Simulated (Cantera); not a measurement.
# Reactions in the system H-Hg-O

Standard-state values (1 bar) from the NASA 1993 polynomials, evaluated with Cantera. Values are per mole of reaction as written; species without (g) are pure solids or liquids, kept so even where they would boil at 1 bar.

2 HgO + H₂(g) ⇌ 2 Hg(g) + H₂O₂(g)

```csv
T (K),ΔH° (kJ),ΔS° (J/K),ΔG° (kJ),log10 K
375,165.3,305.2,50.9,-7.09
450,162.5,298.2,28.3,-3.28
525,159.4,292.0,6.1,-0.61
600,156.3,286.4,-15.6,1.35
675,153.0,281.3,-36.8,2.85
750,149.8,276.7,-57.8,4.02
825,146.4,272.5,-78.4,4.96
```
